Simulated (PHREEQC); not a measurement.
Solution (25 °C): 0.013 mol/kgw NaAsO2, 0.00013 mol/kgw H3PO4 and 0.2 mol/kgw ZnSO4. Closed to the air; pH follows from the charge balance.

The numbers come from PHREEQC with the ion-association model, wateq4f.dat.

No solid was allowed to form.

Question: Order these P species by the share of P that they hold, largest first: H2PO4-, HPO4-2, NaHPO4-.

Answer: HPO4-2 (95 %), H2PO4- (4.5 %), NaHPO4- (0.54 %)

The pH is 8.06 and the ionic strength 0.372 mol/kgw. Examples of supersaturated solids here: Zn(OH)2-e, Zn4(OH)6SO4. Others may be too. Complexes and solids missing from the database can't appear. H3PO4, which wateq4f.dat lacks, is added to it with the constant of phreeqc.dat. The database has no phosphate complexes of Zn.
